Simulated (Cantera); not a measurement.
Source: NASA polynomial tables (part measured, part estimated), evaluated in Cantera. Values are per mole of reaction as written; species without (g) are pure solids or liquids, kept so even where they would boil at 1 bar.

Question: Between 425 and 625 K, where is each reaction favourable under standard conditions?
- 6 Hg + 3 H₂O₂(g) + N₂(g) = 6 HgO + 2 NH₃(g)

Answer: 
- 6 Hg + 3 H₂O₂(g) + N₂(g) = 6 HgO + 2 NH₃(g): ΔG° is 3 kJ at 425 K and 108 kJ at 625 K; it stays positive (K < 1). ΔH° is -214 kJ and ΔS° -515 J/K at 625 K.
